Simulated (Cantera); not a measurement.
A freely propagating, adiabatic, planar premixed flame of C2H6 : O2 : N2 = 1 : 2.92 : 11 (molar parts), unburnt at 450 K and 1.00 bar; mixture-averaged transport, grid criteria slope 0.08 and curve 0.16, no radiation.

Model: GRI-Mech 3.0 (53 species, 325 reactions), integrated in Cantera. Burning velocities carry a grid error of a few per cent, more on coarse grids.

Task: How do the results move with these cheaper or finer settings: unity-Lewis-number transport; multicomponent transport; multicomponent+Soret transport; grid criteria slope 0.5, curve 1; grid criteria slope 0.25, curve 0.5; grid criteria slope 0.03, curve 0.06?

Result: 
```csv
setting,laminar burning velocity,thermal thickness,peak x(C2H),peak x(CH2O),grid points
as above,80.6 cm/s,0.323 mm,4.67e-6,0.00226,145
unity-Lewis-number transport,53.7 cm/s,0.421 mm,3.35e-6,0.00151,151
multicomponent transport,80.6 cm/s,0.328 mm,4.67e-6,0.00227,145
multicomponent+Soret transport,79.9 cm/s,0.327 mm,4.60e-6,0.00232,145
"grid criteria slope 0.5, curve 1",89.3 cm/s,0.365 mm,4.73e-6,0.00230,37
"grid criteria slope 0.25, curve 0.5",82.6 cm/s,0.334 mm,4.64e-6,0.00226,66
"grid criteria slope 0.03, curve 0.06",79.4 cm/s,0.321 mm,4.64e-6,0.00227,359
```
The base run took roughly 12 core-seconds.
Unity Lewis numbers drop preferential diffusion, which matters most where H2 and H carry the flame; Soret adds thermal diffusion.
